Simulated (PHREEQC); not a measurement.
Na2CO3 is added in steps, without added water, to 1 kg of water holding 3.2 mmol/kgw CdCl2, 0.11 mmol/kgw NaOH and 7.7 mmol/kgw H2SO4, at 25 °C. Oxygen is held at 0.21 atm. CO2 from the air is kept out. Only these solids could form: Cd(OH)2, Otavite, CdOHCl, Halite, Mirabilite, Nahcolite, Natron.

Base run: PHREEQC, ion-association model, wateq4f.dat. Each further column changes one thing. The table gives Cd+2 (mol/kgw).

```csv
Na2CO3 added (mol),base,CdCl2 from 0.0032 to 0.00288 mol/kgw,H2SO4 from 0.0077 to 0.0154 mol/kgw,diluted 2-fold with water,no solid may form
0,0.00188,0.00172,0.00178,0.00108,0.00188
0.003125,0.00182,0.00166,0.00172,?,0.00182
0.00625,0.00175,0.00159,0.00167,1.65e-5,0.00175
0.009375,0.000871,0.000721,0.00160,1.65e-8,0.00169
0.0125,1.10e-5,7.40e-6,?,?,0.00167
0.01562,7.00e-7,5.47e-7,?,6.51e-10,0.00157
0.01875,1.23e-8,7.15e-9,0.000205,4.94e-10,0.00107
0.02187,1.52e-9,1.39e-9,?,4.13e-10,0.000641
0.025,8.75e-10,?,1.48e-6,3.64e-10,0.000357
```

Some entries are withheld; supply them.


- 0.003125, diluted 2-fold with water: 0.00103
- 0.0125, H2SO4 from 0.0077 to 0.0154 mol/kgw: 0.00153
- 0.0125, diluted 2-fold with water: 1.10e-9
- 0.01562, H2SO4 from 0.0077 to 0.0154 mol/kgw: 0.00145
- 0.02187, H2SO4 from 0.0077 to 0.0154 mol/kgw: 7.10e-6
- 0.025, CdCl2 from 0.0032 to 0.00288 mol/kgw: 8.34e-10

The database's cadmium carbonate complexes are estimates of doubtful size.  In at least one series the solution becomes supersaturated in solids that the run did not let form, among them Cd(OH)2, Otavite.
